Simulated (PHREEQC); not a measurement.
Solution (88 °C): 140 mmol/kgw Na2CO3, 82 mmol/kgw NaHCO3 and 0.063 mmol/kgw LiCl. Closed to the air; pH follows from the charge balance.

All values are PHREEQC results (ion-association model, wateq4f.dat), not measurements.

### Question
Give the saturation index SI = log(IAP/K) of Nahcolite (NaHCO3), Natron (Na2CO3:10H2O), before anything precipitates. Which could form?

### Answer
Nahcolite -1.99; Natron -4.97. All of them are undersaturated. (pH 8.75.)

At this temperature some constants are extrapolated from 25 °C, and those without enthalpy data are left unchanged.
